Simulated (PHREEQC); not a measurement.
PHREEQC input (ion-association model, phreeqc.dat):

```
SOLUTION 1
  temp 5
  units mol/kgw
  pH 7 charge
  F 0.652
  N(-3) 0.14
  Si 0.062
END
```

Output (species under 1e-12 mol/kgw left out):

```
Initial solution 1.

-----------------------------Solution composition------------------------------

	Elements           Molality       Moles

	F                 6.520e-01   6.520e-01
	N(-3)             1.400e-01   1.400e-01
	Si                6.200e-02   6.200e-02

----------------------------Description of solution----------------------------

                                       pH  =   1.809      Charge balance
                                       pe  =   4.000
    Specific Conductance (µS/cm,   5°C)  = 8460
                        Density (g/cm³)  =   1.00895
                               Volume (L)  =   1.00790
                        Activity of water  =   0.992
                 Ionic strength (mol/kgw)  =   2.215e-01
                       Mass of water (kg)  =   1.000e+00
                 Total alkalinity (eq/kg)  =  -5.120e-01
                       Temperature (°C)  =   5.00
                  Electrical balance (eq)  =  -1.015e-09
 Percent error, 100*(Cat-|An|)/(Cat+|An|)  =  -0.00
                               Iterations  =  14
                                  Total H  = 1.118364e+02
                                  Total O  = 5.550622e+01

----------------------------Distribution of species----------------------------

                                               Log       Log       Log    mole V
   Species          Molality    Activity  Molality  Activity     Gamma  cm³/mol

   H+              1.947e-02   1.554e-02    -1.711    -1.809    -0.098      0.00
   H2O             5.551e+01   9.917e-01     1.744    -0.004     0.000     18.02
F             6.520e-01
   HF              2.298e-01   2.418e-01    -0.639    -0.616     0.022     11.23
   SiF6-2          6.200e-02   1.843e-02    -1.208    -1.735    -0.527     41.79
   F-              2.074e-02   1.464e-02    -1.683    -1.835    -0.151     -1.59
   HF2-            1.472e-02   1.103e-02    -1.832    -1.957    -0.125     20.92
N(-3)         1.400e-01
   NH4+            1.400e-01   9.504e-02    -0.854    -1.022    -0.168     17.25
   NH3             7.256e-10   7.636e-10    -9.139    -9.117     0.022     23.02
Si            6.200e-02
   SiF6-2          6.200e-02   1.843e-02    -1.208    -1.735    -0.527     41.79

------------------------------Saturation indices-------------------------------

  Phase               SI** log IAP   log K(278 K,   1 atm)

  Chalcedony      -10.74    -14.54   -3.80  SiO2
  H2(g)           -11.64    -14.67   -3.03  H2
  H2O(g)           -2.06     -0.00    2.06  H2O
  NH3(g)          -11.37     -9.12    2.25  NH3
  O2(g)           -67.24    -69.96   -2.71  O2
  Quartz          -10.24    -14.54   -4.30  SiO2
  SiO2(a)         -11.65    -14.54   -2.89  SiO2

**For a gas, SI = log10(fugacity). Fugacity = pressure * phi / 1 atm.
  For ideal gases, phi = 1.
```

This is a speciation only: nothing precipitates in the calculation. Complexes and solids missing from the database can't appear. Constants without temperature data keep their 25 °C values here. SiF6-2 is the database's only silicon fluoride. Rows of some solids may be left out of the saturation table. The pe isn't typed and stays at its default of 4, so the indices of metals, sulfur and redox gases mean little. The printed conductance leaves out ions that have no diffusion coefficient in the database. Solids whose constants lack an enthalpy keep their 25 °C log K in the table.
